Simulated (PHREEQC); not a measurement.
0.055 mol of Pyrite (FeS2) reacts with 1 kg of water holding 0.012 mol/kgw CO2 and 0.0013 mol/kgw H2SO4 at 25 °C by the database's rate law, with log area 1.8 (m² per mol), exponents 0.67, 0.5 (O2) and -0.11 (H+). Oxygen is held at 0.21 atm. CO2 from the air is kept out. Solids allowed: Goethite. Others were left out.

Base run: PHREEQC, ion-association model, phreeqc.dat. Each further column changes one thing. The table gives pH.

```tsv
time (s)	base	surface area ten times larger
1250000	2.32	1.71
2500000	2.16	1.50
3750000	2.05	1.39
5000000	1.97	1.32
7500000	1.86	1.22
8750000	1.81	1.19
1.00e7	1.77	1.17
1.12e7	1.74	1.15
1.25e7	1.71	1.13
1.38e7	1.68	1.12
1.62e7	1.63	1.10
1.75e7	1.61	1.09
1.88e7	1.59	1.08
2.00e7	1.57	1.08
```
